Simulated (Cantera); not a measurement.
# Ignition delay

Mixture: 8.34 % C₂H₄, 19.3 % O₂, 72.4 % N₂, at 1.01 bar, adiabatic and at constant pressure. Ignition delay is the time to a rise of 400 K.

Model: GRI-Mech 3.0 (53 species, 325 reactions), integrated in Cantera. GRI-Mech 3.0 was tuned for natural gas; its chemistry of ethylene as a main component is partial and can be far from experiment. Where the delays flatten at high temperature, the 400 K rule measures the pace of heat release, not the induction time.

```
T0 (K)  delay (ms)
------  ----------
1173         0.957
1273         0.137
1373        0.0576
1473        0.0334
1573        0.0221
1673        0.0159
1773        0.0120
1873       0.00931
1973       0.00742
2073       0.00601
```

```yaml
apparent activation energy between 1873 and 2073 K: 71 kJ/mol
```
